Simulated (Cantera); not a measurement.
A Cantera script and its output.

```python
import numpy as np
import cantera as ct

gas = ct.Solution("gri30.yaml")
gas.TPX = 1175, 100000, {'C2H4': 1, 'O2': 3, 'N2': 11.3}
reactor = ct.IdealGasConstPressureReactor(gas, energy="on", clone=False)
net = ct.ReactorNet([reactor])
net.rtol, net.atol = 1e-08, 1e-16
show = ['C2H4', 'O2', 'NO2', 'HCN', 'C2H6', 'C2H']
times = np.geomspace(3e-06, 2, 10)

steps = ct.SolutionArray(gas, extra=["t"])
rows = []
print(f"{'t/s':>10s}{'T/K':>9s}{'P/Pa':>11s}" + "".join(f"{s:>11s}" for s in show))
for t in times:
    while net.time < t:
        t_next = net.step()
        steps.append(gas.state, t=t_next)
    rows.append([np.interp(t, steps.t, y) for y in (steps.T, steps.P, *steps(*show).X.T)])
    print(f"{t:10.3e}{rows[-1][0]:9.1f}{rows[-1][1]:11.4g}" + "".join(f"{x:11.3e}" for x in rows[-1][2:]))
rate = np.gradient(steps.T, steps.t)
print("integrator steps:", len(steps.t))
if steps.T.max() > steps.T[0] + 200:
    print(f"time of steepest temperature rise: {steps.t[rate.argmax()]:.4e} s")
gas.TPX = 1175, 100000, {'C2H4': 1, 'O2': 3, 'N2': 11.3}
gas.equilibrate("HP")
print(f"equilibrium (HP): T = {gas.T:.1f} K  " + "  ".join(f"{s} {gas[s].X[0]:.3e}" for s in show))
```

It prints:

```
       t/s      T/K       P/Pa       C2H4         O2        NO2        HCN       C2H6        C2H
 3.000e-06   1175.0      1e+05  6.536e-02  1.961e-01  3.858e-33  5.432e-26  8.841e-24  2.692e-24
 1.331e-05   1175.0      1e+05  6.536e-02  1.961e-01  2.898e-31  8.940e-25  2.134e-21  5.584e-23
 5.906e-05   1175.0      1e+05  6.536e-02  1.961e-01  2.565e-29  1.427e-23  9.773e-19  1.005e-21
 2.621e-04   1175.0      1e+05  6.536e-02  1.961e-01  6.391e-26  9.767e-22  7.117e-15  1.658e-19
 1.163e-03   2653.8      1e+05  3.937e-24  2.621e-02  2.145e-07  1.782e-10  1.500e-30  5.935e-20
 5.160e-03   2702.5      1e+05  5.421e-24  2.149e-02  1.957e-06  8.340e-10  2.178e-30  8.647e-20
 2.289e-02   2700.7      1e+05  5.526e-24  2.104e-02  2.213e-06  9.213e-10  2.242e-30  8.622e-20
 1.016e-01   2700.7      1e+05  5.526e-24  2.104e-02  2.213e-06  9.213e-10  2.242e-30  8.622e-20
 4.507e-01   2700.7      1e+05  5.526e-24  2.104e-02  2.213e-06  9.213e-10  2.242e-30  8.622e-20
 2.000e+00   2700.7      1e+05  5.526e-24  2.104e-02  2.213e-06  9.213e-10  2.242e-30  8.622e-20
integrator steps: 1830
time of steepest temperature rise: 7.9063e-04 s
equilibrium (HP): T = 2700.7 K  C2H4 6.124e-24  O2 2.104e-02  NO2 2.213e-06  HCN 9.213e-10  C2H6 3.777e-30  C2H 9.114e-20
```

Cantera simulation using GRI-Mech 3.0 (53 species, 325 reactions); the numbers are that mechanism's predictions, not measurements. GRI-Mech 3.0 was tuned for natural gas; its chemistry of ethylene as a main component is partial and can be far from experiment.
